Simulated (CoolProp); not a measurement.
Acetone at 298.15 K and 0.0187 MPa is throttled through a valve to 0.00472 MPa with no heat exchange. Each further row changes one setting.

Computed with CoolProp (reference Helmholtz-energy equation of state, Lemmon 2006). It is a short technical equation, of lower accuracy than the large ones.

```csv
case,temperature change (K),final density (kg/m³)
as stated,-2.0,___
outlet pressure 0.00142 MPa,___,___
outlet pressure 0.00614 MPa,-1.8,___
```

### Question
What belongs in the gaps?

### Answer

- as stated, final density (kg/m³): 0.112
- outlet pressure 0.00142 MPa, temperature change (K): -2.5
- outlet pressure 0.00142 MPa, final density (kg/m³): 0.0336
- outlet pressure 0.00614 MPa, final density (kg/m³): 0.145
